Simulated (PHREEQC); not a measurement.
Part of a PHREEQC output (ion-association model, wateq4f.dat) (species under 1e-09 mol/kgw left out):

```
Initial solution 1.

-----------------------------Solution composition------------------------------

	Elements           Molality       Moles

	F                 2.400e-01   2.400e-01
	S(6)              1.100e-02   1.100e-02

----------------------------Description of solution----------------------------

                                       pH  =   1.774      Charge balance
                                       pe  =   4.000
                        Activity of water  =   0.996
                 Ionic strength (mol/kgw)  =   2.134e-02
                       Mass of water (kg)  =   1.000e+00
                 Total alkalinity (eq/kg)  =  -2.620e-01
                       Temperature (°C)  =  80.00
                  Electrical balance (eq)  =   1.747e-12
 Percent error, 100*(Cat-|An|)/(Cat+|An|)  =   0.00
                               Iterations  =  10
                                  Total H  = 1.112744e+02
                                  Total O  = 5.555022e+01

----------------------------Distribution of species----------------------------

                                               Log       Log       Log    mole V
   Species          Molality    Activity  Molality  Activity     Gamma  cm³/mol

   H+              1.924e-02   1.685e-02    -1.716    -1.774    -0.058      0.00
   H2O             5.551e+01   9.957e-01     1.744    -0.002     0.000     18.54
F             2.400e-01
   HF              2.057e-01   2.067e-01    -0.687    -0.685     0.002     (0)
   H2F2            1.264e-02   1.270e-02    -1.898    -1.896     0.002     (0)
   F-              3.256e-03   2.764e-03    -2.487    -2.559    -0.071     (0)
   HF2-            2.884e-03   2.448e-03    -2.540    -2.611    -0.071     (0)
S(6)          1.100e-02
   HSO4-           8.898e-03   7.603e-03    -2.051    -2.119    -0.068     (0)
   SO4-2           2.102e-03   1.133e-03    -2.677    -2.946    -0.269     (0)

------------------------------Saturation indices-------------------------------

  Phase               SI** log IAP   log K(353 K,   1 atm)

  H2(g)           -11.55    -14.90   -3.35  H2
  H2O(g)           -0.31     -0.00    0.31  H2O
  O2(g)           -44.50    -47.60   -3.11  O2

**For a gas, SI = log10(fugacity). Fugacity = pressure * phi / 1 atm.
  For ideal gases, phi = 1.
```

Q: What share of the S does its main species hold, and what mean charge does dissolved S carry?

A: HSO4- holds 81 % of the S; over all its species the charge per S is -1.19.

This is a speciation only: nothing precipitates in the calculation. wateq4f.dat counts part of the HF as a dimer, H2F2, which phreeqc.dat doesn't know; its constant is uncertain. Away from 25 °C the constants follow the database's enthalpies or fits; those with neither stay at their 25 °C values. Rows of some solids may be left out of the saturation table. The pe isn't typed and stays at its default of 4, so the indices of metals, sulfur and redox gases mean little. Solids whose constants lack an enthalpy keep their 25 °C log K in the table.
